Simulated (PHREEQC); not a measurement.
Predominance of Ca at 40 °C: total Ca 3e-05 mol/kgw, in an inert sodium salt; pH is set by adding NaOH or an inert acid, and the ionic strength runs from 0.0012 to 0.94 mol/kgw over the map. No CO2 enters from the air. The second axis is log10 of total P in mol/kgw; Ca is present as Ca, under 0.21 atm of O2. Only these solids could form: Portlandite, Hydroxyapatite.  Each point names the form that holds most of the Ca.

All values are PHREEQC results (ion-association model, wateq4f.dat), not measurements.

```
log total P | pH from 1 to 13 in steps of 0.75
  -1.2 | AAAAAAAACBBBBBBBB
 -1.53 | AAAAAAAACBBBBBBBB
 -1.87 | AAAAAAAACBBBBBBBB
  -2.2 | AAAAAAAAABBBBBBBB
 -2.53 | AAAAAAAAABBBBBBBB
 -2.87 | AAAAAAAAABBBBBBBB
  -3.2 | AAAAAAAAABBBBBBBB
 -3.53 | AAAAAAAAAABBBBBBB
 -3.87 | AAAAAAAAAABBBBBBB
  -4.2 | AAAAAAAAAABBBBBBB
 -4.53 | AAAAAAAAAAABBBBBB
 -4.87 | AAAAAAAAAAABBBBBB
  -5.2 | AAAAAAAAAAAAAAAAA
```

Key: A = Ca+2, B = Hydroxyapatite (solid), C = CaHPO4 (aq).

Phases and species missing from the database can't appear, and slow reactions may keep a real system off this map. H3PO4, which wateq4f.dat lacks, is added to it with the constant of phreeqc.dat. Away from 25 °C the constants follow the database's enthalpies or fits; those with neither stay at their 25 °C values.
